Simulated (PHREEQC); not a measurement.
PHREEQC input (ion-association model, phreeqc.dat):

```
SOLUTION 1
  temp 90
  units mmol/kgw
  pH 7 charge
  S(6) 5.3
  Cl 32.3
  Fe(3) 1.1
  K 29
END
```

Output (species under 1e-08 mol/kgw left out):

```
Initial solution 1.

-----------------------------Solution composition------------------------------

	Elements           Molality       Moles

	Cl                3.230e-02   3.230e-02
	Fe(3)             1.100e-03   1.100e-03
	K                 2.900e-02   2.900e-02
	S(6)              5.300e-03   5.300e-03

----------------------------Description of solution----------------------------

                                       pH  =   2.159      Charge balance
                                       pe  =   4.000
    Specific Conductance (µS/cm,  90°C)  = 19123
                        Density (g/cm³)  =   0.96714
                               Volume (L)  =   1.03695
                        Activity of water  =   0.999
                 Ionic strength (mol/kgw)  =   4.102e-02
                       Mass of water (kg)  =   1.000e+00
                 Total alkalinity (eq/kg)  =  -1.280e-02
                       Temperature (°C)  =  90.00
                  Electrical balance (eq)  =   1.631e-11
 Percent error, 100*(Cat-|An|)/(Cat+|An|)  =   0.00
                               Iterations  =  11
                                  Total H  = 1.110245e+02
                                  Total O  = 5.552813e+01

----------------------------Distribution of species----------------------------

                                               Log       Log       Log    mole V
   Species          Molality    Activity  Molality  Activity     Gamma  cm³/mol

   H+              8.209e-03   6.936e-03    -2.086    -2.159    -0.073      0.00
   H2O             5.551e+01   9.987e-01     1.744    -0.001     0.000     18.66
Cl            3.230e-02
   Cl-             3.220e-02   2.592e-02    -1.492    -1.586    -0.094     17.12
   FeCl+2          1.003e-04   4.455e-05    -3.999    -4.351    -0.353     (0)
   FeCl2+          1.164e-06   9.502e-07    -5.934    -6.022    -0.088     (0)
Fe(3)         1.100e-03
   FeOH+2          5.079e-04   2.255e-04    -3.294    -3.647    -0.353     (0)
   FeSO4+          3.108e-04   2.537e-04    -3.508    -3.596    -0.088     (0)
   FeCl+2          1.003e-04   4.455e-05    -3.999    -4.351    -0.353     (0)
   Fe(OH)2+        9.928e-05   8.137e-05    -4.003    -4.090    -0.086     (0)
   Fe+3            4.773e-05   1.048e-05    -4.321    -4.980    -0.658     (0)
   FeHSO4+2        1.837e-05   7.920e-06    -4.736    -5.101    -0.365     (0)
   Fe(SO4)2-       5.717e-06   4.632e-06    -5.243    -5.334    -0.091     (0)
   Fe2(OH)2+4      4.368e-06   1.509e-07    -5.360    -6.821    -1.462     (0)
   FeCl2+          1.164e-06   9.502e-07    -5.934    -6.022    -0.088     (0)
   Fe(OH)3         1.531e-08   1.545e-08    -7.815    -7.811     0.004     (0)
K             2.900e-02
   K+              2.866e-02   2.304e-02    -1.543    -1.638    -0.095     10.23
   KSO4-           3.395e-04   2.783e-04    -3.469    -3.556    -0.086     33.86
S(6)          5.300e-03
   HSO4-           3.088e-03   2.502e-03    -2.510    -2.602    -0.091     41.35
   SO4-2           1.532e-03   6.776e-04    -2.815    -3.169    -0.354     15.23
   KSO4-           3.395e-04   2.783e-04    -3.469    -3.556    -0.086     33.86
   FeSO4+          3.108e-04   2.537e-04    -3.508    -3.596    -0.088     (0)
   FeHSO4+2        1.837e-05   7.920e-06    -4.736    -5.101    -0.365     (0)
   Fe(SO4)2-       5.717e-06   4.632e-06    -5.243    -5.334    -0.091     (0)

------------------------------Saturation indices-------------------------------

  Phase               SI** log IAP   log K(363 K,   1 atm)

  Fe(OH)3(a)       -3.40      1.50    4.89  Fe(OH)3
  Goethite          4.40      1.50   -2.90  FeOOH
  H2(g)           -12.58    -15.70   -3.12  H2
  H2O(g)           -0.16     -0.00    0.16  H2O
  Hematite         11.05      2.99   -8.05  Fe2O3
  Jarosite-K        3.35     -9.96  -13.31  KFe3(SO4)2(OH)6
  O2(g)           -40.65    -43.76   -3.11  O2
  Sylvite          -4.39     -3.22    1.17  KCl

**For a gas, SI = log10(fugacity). Fugacity = pressure * phi / 1 atm.
  For ideal gases, phi = 1.
```

No solid was allowed to form. Saturation is exceeded, for instance for Jarosite-K, Hematite (slow to form); the values hold only as long as no solid forms. Away from 25 °C the constants follow the database's enthalpies or fits; those with neither stay at their 25 °C values. Rows of some solids may be left out of the saturation table. The pe isn't typed and stays at its default of 4, so the indices of metals, sulfur and redox gases mean little. The printed conductance leaves out ions that have no diffusion coefficient in the database. Solids whose constants lack an enthalpy keep their 25 °C log K in the table.
